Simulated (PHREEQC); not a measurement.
A made-up water analysis in mg/kgw, 55 °C, pH 2: Na 1910; K 49; Ca 59.1; Mg 37.7; Cl 1270; S(6) as SO4 3750; Mn(2) 61.7; Sr 3.63.

Valence states are taken as typed.

All values are PHREEQC results (Pitzer model, pitzer.dat), not measurements.

Give the saturation index SI = log(IAP/K) of Glauberite (Na2Ca(SO4)2), Gypsum (CaSO4:2H2O), Celestite (SrSO4), Hexahydrite (MgSO4:6H2O), Epsomite (MgSO4:7H2O), Mirabilite (Na2SO4:10H2O), Thenardite (Na2SO4), before anything precipitates. Which could form?

Glauberite -4.64; Gypsum -1.05; Celestite -0.45; Hexahydrite -4.00; Epsomite -3.98; Mirabilite -4.43; Thenardite -4.20. All of them are undersaturated. (pH 2.00.)

Constants without temperature data keep their 25 °C values here.
